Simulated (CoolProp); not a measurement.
The fluid at 293.15 K and 0.0234 MPa flows at 2.1 m/s in a round tube of 50 mm bore and 45 µm roughness, fully developed (64/Re and Nu = 3.66 if laminar; Colebrook and Gnielinski if turbulent). The same conditions are run with several fluids, on thermodynamics alone (safety and materials aside).

Computed with CoolProp (reference Helmholtz-energy equation of state of each fluid (R123: Younglove 1994; R236EA: Rui 2013; R410A: Lemmon 2003; R152A: Outcalt 1996; R1234ze(E): Thol 2016)). Blends and air are pseudo-pure fits.

Rank R123, R236EA, R410A, R152A, R1234ze(E) by Reynolds number, highest first.

R123 (14700), R236EA (14400), R1234ze(E) (9530), R152A (6120), R410A (5810)

```csv
fluid,Darcy friction factor,pressure drop (Pa/m),heat-transfer coefficient (W/(m² K)),mass flow (kg/h)
R123,0.0296,1.93,8.07,22.0
R236EA,0.0297,1.93,11.2,21.8
R410A,0.0369,1.14,5.15,10.4
R152A,0.0364,1.02,5.81,9.46
R1234ze(E),0.0326,1.58,8.34,16.3
```

Transport values come from each fluid's own correlations; those of R236EA, R152A, R1234ze(E) are estimates that may be off by 10 % or more.
